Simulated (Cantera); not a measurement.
A closed system holds: 1 mol C2F6, 0.089 mol CH4, at 2100 °C and 250 Pa.

These are equilibrium values from Cantera (NASA tables, ideal gas, pure condensed phases), not measurements of a reactor. The feed counts by its element totals alone. Gases not in the tables: C2F6 and larger saturated fluorocarbons. The numbers say what is thermodynamically allowed, not how fast it happens.

```tsv
species	before	after
F	0.619	0.573
CF2	0.278	0.238
HF	0.0777	0.168
CF	0.0134	0.0124
H	1.44e-5	3.38e-5
CF4	0.00874	0.00640
CF3	0.00309	0.00244
C2F2	1.65e-5	1.41e-5
C	1.06e-5	1.06e-5
C3	2.47e-5	2.47e-5
C(graphite), mol	0.701	0.969
```
Gas species are given as mole fractions.

### Question
Which change was made?
A) temperature from 2100 °C to 2375 °C
B) CH4 from 0.089 to 0.2 mol
C) pressure from 250 Pa to 1000 Pa
D) temperature from 2100 °C to 400 °C

### Answer
B, CH4 from 0.089 to 0.2 mol
